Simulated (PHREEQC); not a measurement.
Dissolve 0.067 mol/kgw SrCl2, 0.00021 mol/kgw Na2SO4 and 0.0014 mol/kgw MgSO4 at 25 °C. Closed to the air; pH follows from the charge balance.

Computed with PHREEQC (ion-association model, wateq4f.dat).

| Quantity | Result |
|---|---|
| ionic strength | 0.204 mol/kgw |

```csv
species,molality,activity,log γ
Cl-,0.134,0.0952,-0.149
Sr+2,0.0662,0.0213,-0.493
Mg+2,0.00138,0.000470,-0.466
SrSO4,0.000849,0.000889,0.020
SO4-2,0.000738,0.000214,-0.537
Na+,0.000420,0.000312,-0.129
MgSO4,2.26e-5,2.36e-5,0.020
NaSO4-,4.49e-7,3.35e-7,-0.128
H+,1.48e-7,1.18e-7,-0.099
OH-,1.20e-7,8.46e-8,-0.152
MgOH+,1.89e-8,1.44e-8,-0.117
SrOH+,1.25e-8,9.22e-9,-0.132
```

Precipitation was switched off in this run. Examples of supersaturated solids here: Celestite. Others may be too. Species that the database lacks are ignored.
